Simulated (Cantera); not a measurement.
An adiabatic, constant-volume homogeneous reactor starts with C₂H₄ : O₂ : N₂ = 1 : 3.95 : 30.8 (molar parts), equivalence ratio 0.76, at 1450 K and 2.96 atm.

Cantera simulation using GRI-Mech 3.0 (53 species, 325 reactions); the numbers are that mechanism's predictions, not measurements. GRI-Mech 3.0 was tuned for natural gas; its chemistry of ethylene as a main component is partial and can be far from experiment.

**Question.** Predict: time of steepest temperature rise; temperature at 2.00 s; equilibrium temperature; x(O₂) at 2.00 s; x(HCO) at 2.00 s; x(NO) at 2.00 s.

**Answer.** 
```json
{
 "time_of_steepest_temperature_rise": "26.8 µs",
 "temperature at 2.00 s": "2555 K",
 "equilibrium_temperature": "2555 K",
 "x(O₂) at 2.00 s": "0.0241 (gas-phase equilibrium 0.0241)",
 "x(HCO) at 2.00 s": "2.19e-9 (gas-phase equilibrium 2.19e-9)",
 "x(NO) at 2.00 s": "0.00895 (gas-phase equilibrium 0.00895)"
}
```
